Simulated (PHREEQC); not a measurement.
**Spent oxide etchant: speciation**

Make-up at 25 °C: 0.13 mol/kgw HF, 0.14 mol/kgw H2SiF6, 0.000305 mol/kgw H3BO3 and 0.0025 mol/kgw HCl. Closed to the air; pH follows from the charge balance.

Equilibrium calculation in PHREEQC: ion-association model, phreeqc.dat.

**Question.** Give the saturation index SI = log(IAP/K) of Chalcedony (SiO2), Quartz (SiO2), before anything precipitates. Which could form?

**Answer.** Chalcedony -5.28; Quartz -4.86. All of them are undersaturated. (pH 0.66.)

SiF6-2 is the database's only silicon fluoride. Real BF4- forms and hydrolyses slowly; the run takes it at equilibrium.
